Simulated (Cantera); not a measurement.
Standard-state values (1 bar) from the NASA 1993 polynomials, evaluated with Cantera. Values are per mole of reaction as written; species without (g) are pure solids or liquids, kept so even where they would boil at 1 bar.

3 Zr + 4 NO2(g) ⇌ 3 ZrO2 + 2 N2O(g)

```json
[
 {"T (K)": "2098", "ΔH° (kJ)": "-3204.3", "ΔS° (J/K)": "-418.8", "ΔG° (kJ)": "-2325.6", "log10 K": "57.90", "condensed phases": "Zr(β), ZrO2(tetragonal)"},
 {"T (K)": "2198", "ΔH° (kJ)": "-3268.0", "ΔS° (J/K)": "-448.8", "ΔG° (kJ)": "-2281.6", "log10 K": "54.22", "condensed phases": "Zr(l), ZrO2(tetragonal)"},
 {"T (K)": "2298", "ΔH° (kJ)": "-3269.4", "ΔS° (J/K)": "-449.4", "ΔG° (kJ)": "-2236.7", "log10 K": "50.84", "condensed phases": "Zr(l), ZrO2(tetragonal)"},
 {"T (K)": "2398", "ΔH° (kJ)": "-3270.9", "ΔS° (J/K)": "-450.1", "ΔG° (kJ)": "-2191.7", "log10 K": "47.74", "condensed phases": "Zr(l), ZrO2(tetragonal)"},
 {"T (K)": "2498", "ΔH° (kJ)": "-3272.5", "ΔS° (J/K)": "-450.7", "ΔG° (kJ)": "-2146.7", "log10 K": "44.89", "condensed phases": "Zr(l), ZrO2(tetragonal)"},
 {"T (K)": "2598", "ΔH° (kJ)": "-3274.2", "ΔS° (J/K)": "-451.4", "ΔG° (kJ)": "-2101.5", "log10 K": "42.25", "condensed phases": "Zr(l), ZrO2(tetragonal)"},
 {"T (K)": "2698", "ΔH° (kJ)": "(withheld)", "ΔS° (J/K)": "(withheld)", "ΔG° (kJ)": "(withheld)", "log10 K": "(withheld)", "condensed phases": "Zr(l), ZrO2(s)"},
 {"T (K)": "2798", "ΔH° (kJ)": "(withheld)", "ΔS° (J/K)": "(withheld)", "ΔG° (kJ)": "(withheld)", "log10 K": "(withheld)", "condensed phases": "Zr(l), ZrO2(s)"},
 {"T (K)": "2898", "ΔH° (kJ)": "-3279.6", "ΔS° (J/K)": "-453.3", "ΔG° (kJ)": "-1965.8", "log10 K": "35.43", "condensed phases": "Zr(l), ZrO2(s)"},
 {"T (K)": "2998", "ΔH° (kJ)": "-3018.5", "ΔS° (J/K)": "-364.9", "ΔG° (kJ)": "-1924.7", "log10 K": "33.53", "condensed phases": "Zr(l), ZrO2(l)"}
]
```

Q: Fill in the missing entries.

A: 
- 2698, ΔH° (kJ): -3275.9
- 2698, ΔS° (J/K): -452.0
- 2698, ΔG° (kJ): -2056.4
- 2698, log10 K: 39.81
- 2798, ΔH° (kJ): -3277.7
- 2798, ΔS° (J/K): -452.7
- 2798, ΔG° (kJ): -2011.1
- 2798, log10 K: 37.54
